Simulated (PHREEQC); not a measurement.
Part of a PHREEQC output (ion-association model, wateq4f.dat) (species under 1e-09 mol/kgw left out):

```
Initial solution 1.

-----------------------------Solution composition------------------------------

	Elements           Molality       Moles

	F                 1.286e-03   1.286e-03
	N(-3)             4.300e-05   4.300e-05
	P                 1.700e-04   1.700e-04

----------------------------Description of solution----------------------------

                                       pH  =   3.316      Charge balance
                                       pe  =   4.000
                        Activity of water  =   1.000
                 Ionic strength (mol/kgw)  =   5.398e-04
                       Mass of water (kg)  =   1.000e+00
                 Total alkalinity (eq/kg)  =  -1.413e-03
                       Temperature (°C)  =  85.00
                  Electrical balance (eq)  =  -1.820e-13
 Percent error, 100*(Cat-|An|)/(Cat+|An|)  =  -0.00
                               Iterations  =   7
                                  Total H  = 1.110144e+02
                                  Total O  = 5.550690e+01

----------------------------Distribution of species----------------------------

                                               Log       Log       Log    mole V
   Species          Molality    Activity  Molality  Activity     Gamma  cm³/mol

   H+              4.968e-04   4.826e-04    -3.304    -3.316    -0.013      0.00
   H2O             5.551e+01   1.000e+00     1.744    -0.000     0.000     18.60
F             1.286e-03
   HF              8.955e-04   8.956e-04    -3.048    -3.048     0.000     (0)
   F-              3.872e-04   3.757e-04    -3.412    -3.425    -0.013     (0)
   HF2-            1.463e-06   1.419e-06    -5.835    -5.848    -0.013     (0)
   H2F2            1.927e-07   1.927e-07    -6.715    -6.715     0.000     (0)
N(-3)         4.300e-05
   NH4+            4.300e-05   4.173e-05    -4.367    -4.380    -0.013     (0)
   NH3             1.631e-09   1.631e-09    -8.788    -8.788     0.000     (0)
P             1.700e-04
   H2PO4-          1.511e-04   1.467e-04    -3.821    -3.834    -0.013     (0)
   H3PO4           1.890e-05   1.890e-05    -4.724    -4.723     0.000     (0)
   HPO4-2          2.811e-08   2.496e-08    -7.551    -7.603    -0.052     (0)

------------------------------Saturation indices-------------------------------

  Phase               SI** log IAP   log K(358 K,   1 atm)

  H2(g)           -14.63    -18.00   -3.37  H2
  H2O(g)           -0.22     -0.00    0.22  H2O
  NH3(g)           -9.55     -8.79    0.77  NH3
  O2(g)           -37.15    -40.26   -3.11  O2

**For a gas, SI = log10(fugacity). Fugacity = pressure * phi / 1 atm.
  For ideal gases, phi = 1.
```

Question: What share of the P does its main species hold, and what mean charge does dissolved P carry?

Answer: H2PO4- holds 89 % of the P; over all its species the charge per P is -0.89.

Precipitation was switched off in this run. H3PO4, which wateq4f.dat lacks, is added to it with the constant of phreeqc.dat. Away from 25 °C the constants follow the database's enthalpies or fits; those with neither stay at their 25 °C values. Rows of some solids may be left out of the saturation table. The pe isn't typed and stays at its default of 4, so the indices of metals, sulfur and redox gases mean little. Solids whose constants lack an enthalpy keep their 25 °C log K in the table.
